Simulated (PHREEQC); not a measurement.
Predominance of As at 25 °C: total As 9e-08 mol/kgw, in an inert sodium salt; pH is set by adding NaOH or an inert acid, and the ionic strength runs from 0.010 to 0.15 mol/kgw over the map. No CO2 enters from the air. The second axis is pe, inside the stability field of water, with full redox equilibrium. Only these solids could form: Arsenolite, As_native.  Each point names the form that holds most of the As.

Equilibrium calculation in PHREEQC: ion-association model, wateq4f.dat.

Q: At pe = 2, how does the predominant form change with pH (grid from 1 to 13, step 1)?

A: H3AsO3 (aq) at pH 1 to 5; H2AsO4- at pH 6 to 7; HAsO4-2 at pH 8 to 11; AsO4-3 at pH 12 to 13.

Q: At pe = 9, how does the predominant form change with pH (grid from 1 to 11, step 1)?

A: H3AsO4 (aq) at pH 1 to 2; H2AsO4- at pH 3 to 7; HAsO4-2 at pH 8 to 11.

Phases and species missing from the database can't appear, and slow reactions may keep a real system off this map.
